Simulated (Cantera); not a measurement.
**Reactions in the system B-Cl-N-O**

Source: NASA polynomial tables (part measured, part estimated), evaluated in Cantera. Values are per mole of reaction as written; species without (g) are pure solids or liquids, kept so even where they would boil at 1 bar. The tables' values for BOCl are old estimates.

3 Cl2(g) + B2O3(g) + 3 N2O(g) → 2 BCl3(g) + 6 NO(g)

```csv
T (K),ΔH° (kJ),ΔS° (J/K),ΔG° (kJ),log10 K
300,332.9,231.9,263.4,-45.85
1773,321.6,225.8,-78.8,2.32
1873,319.9,224.9,-101.3,2.83
1973,318.1,223.9,-123.8,3.28
2073,316.2,223.0,-146.1,3.68
2173,314.2,222.1,-168.4,4.05
2273,312.1,221.1,-190.5,4.38
2373,309.9,220.2,-212.6,4.68
```

2 B2O3(g) + N2(g) + 2 Cl2(g) → 2 NO(g) + 4 BOCl(g)

```
T (K)  ΔH° (kJ)  ΔS° (J/K)  ΔG° (kJ)  log10 K
-----  --------  ---------  --------  -------
300       589.3      165.9     539.5   -93.94
1773      589.7      169.0     290.1    -8.55
1873      589.3      168.8     273.2    -7.62
1973      588.9      168.6     256.3    -6.79
2073      588.5      168.4     239.5    -6.03
2173      588.0      168.1     222.7    -5.35
2273      587.4      167.9     205.8    -4.73
2373      586.8      167.6     189.1    -4.16
```

O3(g) + 2 B → B2O3(g)

```tsv
T (K)	ΔH° (kJ)	ΔS° (J/K)	ΔG° (kJ)	log10 K	condensed phases
300	-977.8	33.2	-987.7	171.97	B(s)
1773	-991.2	21.0	-1028.4	30.30	B(s)
1873	-993.0	20.0	-1030.5	28.74	B(s)
1973	-995.2	18.9	-1032.4	27.33	B(s)
2073	-997.5	17.7	-1034.3	26.06	B(s)
2173	-1000.2	16.5	-1036.0	24.90	B(s)
2273	-1003.1	15.2	-1037.6	23.84	B(s)
2373	-1106.8	-29.0	-1038.0	22.85	B(l)
```
